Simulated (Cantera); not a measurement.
A perfectly stirred reactor is fed with C₂H₆ : O₂ : N₂ = 0.021 : 0.003 : 1 (molar parts), equivalence ratio 25, at 2.10 bar; it is held at 1350 K, and followed from long to short residence time.

Computed with Cantera and GRI-Mech 3.0 (53 species, 325 reactions). GRI-Mech 3.0 stops at C3 and has no aromatics, soot or wall deposition, so with more carbon than oxygen in the feed, carbon stays in small species such as C2H2 where larger ones or solid carbon would form.

Problem. Predict: x(C₂H₆) at τ = 1.00 s; x(O₂) at τ = 1.00 s; x(C₂H₂) at τ = 1.00 s; x(CH₄) at τ = 1.00 s; x(CH₂O) at τ = 1.00 s; x(C₂H₆) at τ = 25.0 ms; x(O₂) at τ = 25.0 ms; x(C₂H₂) at τ = 25.0 ms; x(CH₄) at τ = 25.0 ms; x(CH₂O) at τ = 25.0 ms.

Solution. 
| Property | Result |
|---|---|
| x(C₂H₆) at τ = 1.00 s | 0.000101 |
| x(O₂) at τ = 1.00 s | 7.82e-5 |
| x(C₂H₂) at τ = 1.00 s | 0.0129 |
| x(CH₄) at τ = 1.00 s | 0.00603 |
| x(CH₂O) at τ = 1.00 s | 1.19e-6 |
| x(C₂H₆) at τ = 25.0 ms | 0.00105 |
| x(O₂) at τ = 25.0 ms | 0.000455 |
| x(C₂H₂) at τ = 25.0 ms | 0.00941 |
| x(CH₄) at τ = 25.0 ms | 0.00451 |
| x(CH₂O) at τ = 25.0 ms | 1.22e-5 |
